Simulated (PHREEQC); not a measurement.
PHREEQC input (ion-association model, wateq4f.dat):

```
SOLUTION 1
  temp 25
  units mol/kgw
  pH 7 charge
  F 0.116
  N(-3) 0.054
  S(6) 0.00017
END
```

Output (species under 1e-10 mol/kgw left out):

```
Initial solution 1.

-----------------------------Solution composition------------------------------

	Elements           Molality       Moles

	F                 1.160e-01   1.160e-01
	N(-3)             5.400e-02   5.400e-02
	S(6)              1.700e-04   1.700e-04

----------------------------Description of solution----------------------------

                                       pH  =   3.107      Charge balance
                                       pe  =   4.000
                        Activity of water  =   0.997
                 Ionic strength (mol/kgw)  =   5.501e-02
                       Mass of water (kg)  =   1.000e+00
                 Total alkalinity (eq/kg)  =  -6.234e-02
                       Temperature (°C)  =  25.00
                  Electrical balance (eq)  =  -9.156e-15
 Percent error, 100*(Cat-|An|)/(Cat+|An|)  =  -0.00
                               Iterations  =   8
                                  Total H  = 1.112908e+02
                                  Total O  = 5.550690e+01

----------------------------Distribution of species----------------------------

                                               Log       Log       Log    mole V
   Species          Molality    Activity  Molality  Activity     Gamma  cm³/mol

   H+              9.201e-04   7.820e-04    -3.036    -3.107    -0.071      0.00
   H2O             5.551e+01   9.973e-01     1.744    -0.001     0.000     18.07
F             1.160e-01
   F-              4.669e-02   3.758e-02    -1.331    -1.425    -0.094     (0)
   HF              4.352e-02   4.408e-02    -1.361    -1.356     0.006     (0)
   HF2-            7.896e-03   6.356e-03    -2.103    -2.197    -0.094     (0)
   H2F2            4.999e-03   5.063e-03    -2.301    -2.296     0.006     (0)
N(-3)         5.400e-02
   NH4+            5.396e-02   4.402e-02    -1.268    -1.356    -0.088     (0)
   NH4SO4-         3.905e-05   3.201e-05    -4.408    -4.495    -0.086     (0)
   NH3             3.208e-08   3.208e-08    -7.494    -7.494     0.000     (0)
S(6)          1.700e-04
   SO4-2           1.257e-04   5.645e-05    -3.901    -4.248    -0.348     (0)
   NH4SO4-         3.905e-05   3.201e-05    -4.408    -4.495    -0.086     (0)
   HSO4-           5.266e-06   4.292e-06    -5.279    -5.367    -0.089     (0)

------------------------------Saturation indices-------------------------------

  Phase               SI** log IAP   log K(298 K,   1 atm)

  H2(g)           -14.21    -17.36   -3.15  H2
  H2O(g)           -1.51     -0.00    1.51  H2O
  NH3(g)           -9.26     -7.49    1.77  NH3
  O2(g)           -54.76    -57.66   -2.89  O2

**For a gas, SI = log10(fugacity). Fugacity = pressure * phi / 1 atm.
  For ideal gases, phi = 1.
```

This is a speciation only: nothing precipitates in the calculation. wateq4f.dat counts part of the HF as a dimer, H2F2, which phreeqc.dat doesn't know; its constant is uncertain. Rows of some solids may be left out of the saturation table. The pe isn't typed and stays at its default of 4, so the indices of metals, sulfur and redox gases mean little.
